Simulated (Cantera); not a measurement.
Cantera with NASA thermochemical tables; ideal gases at 1 bar, condensed phases pure. Values are per mole of reaction as written; species without (g) are pure solids or liquids, kept so even where they would boil at 1 bar. TiC, TiO: taken at fixed stoichiometry.

CO2(g) + TiO(g) + 6 N(g) → 3 N2O(g) + TiC, with ΔH° = -2436.3 kJ and ΔS° = -683.1 J/K at 300 K.

Task: How far is the shortcut ΔG° ≈ ΔH°(300 K) − T·ΔS°(300 K) from the full temperature-dependent value at 1075, 1125, 1175, 1225, 1275, 1325, 1375, 1425 K?

Result: 
```json
[
 {"T (K)": "1075", "shortcut (kJ)": "-1702.0", "full (kJ)": "-1687.2", "difference (kJ)": "-14.8", "difference in log10 K": "0.72"},
 {"T (K)": "1125", "shortcut (kJ)": "-1667.9", "full (kJ)": "-1651.9", "difference (kJ)": "-15.9", "difference in log10 K": "0.74"},
 {"T (K)": "1175", "shortcut (kJ)": "-1633.7", "full (kJ)": "-1616.6", "difference (kJ)": "-17.1", "difference in log10 K": "0.76"},
 {"T (K)": "1225", "shortcut (kJ)": "-1599.5", "full (kJ)": "-1581.3", "difference (kJ)": "-18.3", "difference in log10 K": "0.78"},
 {"T (K)": "1275", "shortcut (kJ)": "-1565.4", "full (kJ)": "-1545.9", "difference (kJ)": "-19.4", "difference in log10 K": "0.80"},
 {"T (K)": "1325", "shortcut (kJ)": "-1531.2", "full (kJ)": "-1510.6", "difference (kJ)": "-20.6", "difference in log10 K": "0.81"},
 {"T (K)": "1375", "shortcut (kJ)": "-1497.1", "full (kJ)": "-1475.3", "difference (kJ)": "-21.7", "difference in log10 K": "0.83"},
 {"T (K)": "1425", "shortcut (kJ)": "-1462.9", "full (kJ)": "-1440.1", "difference (kJ)": "-22.9", "difference in log10 K": "0.84"}
]
```
The shortcut ignores the heat-capacity change of the reaction.
